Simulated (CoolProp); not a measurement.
The fluid at 298.15 K and 0.159 MPa (liquid) is heated at constant pressure to 393.4 K. The same conditions are run with several fluids, on thermodynamics alone (safety and materials aside).

The numbers come from the reference Helmholtz-energy equation of state of each fluid (n-decane: Lemmon 2006; o-xylene: Zhou 2012; tetradecamethylhexasiloxane (MD4M): Thol 2019; diethyl ether: Thol 2014; p-xylene: Zhou 2012) in CoolProp.

Task: Rank n-decane, o-xylene, tetradecamethylhexasiloxane (MD4M), diethyl ether, p-xylene by heat (kJ/kg), highest first.

Result: diethyl ether (537), n-decane (227), o-xylene (183), p-xylene (179), tetradecamethylhexasiloxane (MD4M) (173)

| fluid | final phase | final density (kg/m³) |
|---|---|---|
| n-decane | liquid | 651 |
| o-xylene | liquid | 793 |
| tetradecamethylhexasiloxane (MD4M) | liquid | 794 |
| diethyl ether | gas | 3.70 |
| p-xylene | liquid | 771 |
